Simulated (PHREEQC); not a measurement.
Part of a PHREEQC output (ion-association model, wateq4f.dat) (species under 1e-09 mol/kgw left out):

```
Initial solution 1.

-----------------------------Solution composition------------------------------

	Elements           Molality       Moles

	Ni                2.400e-02   2.400e-02
	S(6)              2.400e-02   2.400e-02

----------------------------Description of solution----------------------------

                                       pH  =   6.120      Charge balance
                                       pe  =   4.000
                        Activity of water  =   0.999
                 Ionic strength (mol/kgw)  =   6.185e-02
                       Mass of water (kg)  =   1.000e+00
                 Total alkalinity (eq/kg)  =   4.194e-16
                       Temperature (°C)  =  25.00
                  Electrical balance (eq)  =  -5.153e-13
 Percent error, 100*(Cat-|An|)/(Cat+|An|)  =  -0.00
                               Iterations  =   5
                                  Total H  = 1.110124e+02
                                  Total O  = 5.560222e+01

----------------------------Distribution of species----------------------------

                                               Log       Log       Log    mole V
   Species          Molality    Activity  Molality  Activity     Gamma  cm³/mol

   H+              8.967e-07   7.578e-07    -6.047    -6.120    -0.073      0.00
   OH-             1.657e-08   1.320e-08    -7.781    -7.879    -0.099     (0)
   H2O             5.551e+01   9.993e-01     1.744    -0.000     0.000     18.07
Ni            2.400e-02
   Ni+2            1.546e-02   6.619e-03    -1.811    -2.179    -0.368     (0)
   NiSO4           8.530e-03   8.653e-03    -2.069    -2.063     0.006     (0)
   Ni(SO4)2-2      7.277e-06   3.115e-06    -5.138    -5.506    -0.368     (0)
   NiOH+           1.489e-06   1.205e-06    -5.827    -5.919    -0.092     (0)
   Ni(OH)2         1.135e-09   1.151e-09    -8.945    -8.939     0.006     (0)
S(6)          2.400e-02
   SO4-2           1.545e-02   6.704e-03    -1.811    -2.174    -0.363     (0)
   NiSO4           8.530e-03   8.653e-03    -2.069    -2.063     0.006     (0)
   Ni(SO4)2-2      7.277e-06   3.115e-06    -5.138    -5.506    -0.368     (0)
   HSO4-           6.116e-07   4.940e-07    -6.214    -6.306    -0.093     (0)

------------------------------Saturation indices-------------------------------

  Phase               SI** log IAP   log K(298 K,   1 atm)

  Bunsenite        -2.39     10.06   12.45  NiO
  H2(g)           -20.24    -23.39   -3.15  H2
  H2O(g)           -1.51     -0.00    1.51  H2O
  Morenosite       -1.99     -4.35   -2.36  NiSO4:7H2O
  Ni(OH)2          -0.74     10.06   10.80  Ni(OH)2
  Ni4(OH)6SO4      -6.17     25.83   32.00  Ni4(OH)6SO4
  O2(g)           -42.71    -45.60   -2.89  O2
  Retgersite       -2.31     -4.35   -2.04  NiSO4:6H2O

**For a gas, SI = log10(fugacity). Fugacity = pressure * phi / 1 atm.
  For ideal gases, phi = 1.
```

Task: What share of the Ni does its main species hold, and what mean charge does dissolved Ni carry?

Result: Ni+2 holds 64 % of the Ni; over all its species the charge per Ni is 1.29.

This is a speciation only: nothing precipitates in the calculation. Rows of some solids may be left out of the saturation table. The pe isn't typed and stays at its default of 4, so the indices of metals, sulfur and redox gases mean little.
